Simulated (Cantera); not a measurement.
A Cantera script and what it prints.

```python
import numpy as np
import cantera as ct

gas_names = [...]  # 140 gases of nasa_gas.yaml made of C, Fe, H, N, O
cond_names = """
    C(gr) C6H6(L) C7H8(L) C8H18(L),n-octa Fe(a) Fe(c) Fe(d) Fe(L) FeC5O5(L) FeO(s) FeO(L) Fe(OH)2(s)
    Fe(OH)3(s) Fe2O3(s) Fe3O4(s) H2O(s) H2O(L)
""".split()


# ... load() reads the species with a 1 bar reference pressure and builds the phases ...
atoms = {
    'Fe': {'Fe': 1},
    'NH3': {'N': 1, 'H': 3},
    'CO': {'C': 1, 'O': 1},
}
top_T = {'C(gr)': 4500, 'Fe2O3(s)': 1830, 'Fe3O4(s)': 1870}  # K; cautious upper limits of use, not melting points


# ... equilibrate(T, P, feed) seeds the gas with the atoms and calls Mixture.equilibrate('TP', solver="gibbs", rtol=1e-10, max_steps=50000) ...
results = []
T = 1300  # K
P = 250000  # Pa
for m in [0.23, 0.87, 1.5, 2.1, 2.8, 3.4, 4.1, 4.7]:
    feed = {'Fe': 1, 'NH3': m, 'CO': 3.4}  # mol
    mix = equilibrate(T, P, feed)
    results.append((T, P, feed, dict(zip(mix.species_names, mix.species_moles))))
    x = sorted(zip(gas.X, gas.species_names), reverse=True)
    print(f"T = {T:g} K  P = {P:g} Pa  n(NH3) = {m:g} mol  gas = {mix.phase_moles(0):.4g} mol")
    print("   x: " + "  ".join(f"{s} {v:.3e}" for v, s in x if v > 0.001))
    print("   condensed (mol): " + ("  ".join(f"{mix.phase(i).name} {mix.phase_moles(i):.4g}"
          for i in range(1, mix.n_phases) if mix.phase_moles(i) > 1e-12) or "none"))
```

Output:

```
T = 1300 K  P = 250000 Pa  n(NH3) = 0.23 mol  gas = 3.815 mol
   x: CO 8.698e-01  H2 8.836e-02  N2 3.013e-02  CO2 9.782e-03  H2O 1.752e-03
   condensed (mol): C(gr) 0.04338  Fe(c) 1
T = 1300 K  P = 250000 Pa  n(NH3) = 0.87 mol  gas = 5.087 mol
   x: CO 6.536e-01  H2 2.503e-01  N2 8.550e-02  CO2 5.524e-03  H2O 3.729e-03  CH4 1.232e-03
   condensed (mol): C(gr) 0.04064  Fe(c) 1
T = 1300 K  P = 250000 Pa  n(NH3) = 1.5 mol  gas = 6.336 mol
   x: CO 5.253e-01  H2 3.462e-01  N2 1.183e-01  H2O 4.145e-03  CO2 3.568e-03  CH4 2.356e-03
   condensed (mol): C(gr) 0.03366  Fe(c) 1
T = 1300 K  P = 250000 Pa  n(NH3) = 2.1 mol  gas = 7.525 mol
   x: CO 4.426e-01  H2 4.079e-01  N2 1.395e-01  H2O 4.115e-03  CH4 3.271e-03  CO2 2.533e-03
   condensed (mol): C(gr) 0.02502  Fe(c) 1
T = 1300 K  P = 250000 Pa  n(NH3) = 2.8 mol  gas = 8.912 mol
   x: H2 4.590e-01  CO 3.740e-01  N2 1.570e-01  CH4 4.142e-03  H2O 3.912e-03  CO2 1.808e-03
   condensed (mol): C(gr) 0.01355  Fe(c) 1
T = 1300 K  P = 250000 Pa  n(NH3) = 3.4 mol  gas = 10.1 mol
   x: H2 4.917e-01  CO 3.301e-01  N2 1.683e-01  CH4 4.752e-03  H2O 3.699e-03  CO2 1.409e-03
   condensed (mol): C(gr) 0.002957  Fe(c) 1
T = 1300 K  P = 250000 Pa  n(NH3) = 4.1 mol  gas = 11.49 mol
   x: H2 5.218e-01  CO 2.899e-01  N2 1.784e-01  CH4 4.895e-03  H2O 3.769e-03  CO2 1.188e-03
   condensed (mol): Fe(c) 1
T = 1300 K  P = 250000 Pa  n(NH3) = 4.7 mol  gas = 12.68 mol
   x: H2 5.425e-01  CO 2.623e-01  N2 1.853e-01  CH4 4.861e-03  H2O 3.860e-03  CO2 1.059e-03
   condensed (mol): Fe(c) 1
```

Cantera equilibrium calculation (NASA polynomials, part measured and part estimated; ideal gas, pure solids and liquids). Condensed phases not in the tables: cementite and carbon dissolved in iron.
